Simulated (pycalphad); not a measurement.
**Effect of V content in Si-V**

Computed with pycalphad from the COST 507 light-alloy database (1999), at 1 atm. The database dates from 1999; later assessments differ in places, in temperatures and in the compounds included. Amounts are mole fractions of atoms. Kinetics are ignored, which matters at the lower temperatures.

```tsv
alloy	liquidus (°C)	first solid	solidus (°C)	phases at 577 °C
Si-8.08V (at.%)	1508	SI2V	1402	DIAMOND_A4 0.76, SI2V 0.24
Si-32.3V (at.%)	1677	SI2V	1402	SI2V 0.97, DIAMOND_A4 0.03
Si-96.9V (at.%)	…	…	…	…
```

Problem. What belongs in the gaps?

Solution. 
- Si-96.9V (at.%), liquidus (°C): 1889
- Si-96.9V (at.%), first solid: BCC_A2
- Si-96.9V (at.%), solidus (°C): 1881
- Si-96.9V (at.%), phases at 577 °C: BCC_A2 0.87, SIV3 0.13

Database names, with the compositions (at.%) that they take in these runs: SI2V: Si 67 V 33; SIV3: V 75-80 Si 20-25. BCC_A2 is bcc; DIAMOND_A4 is diamond (Si).
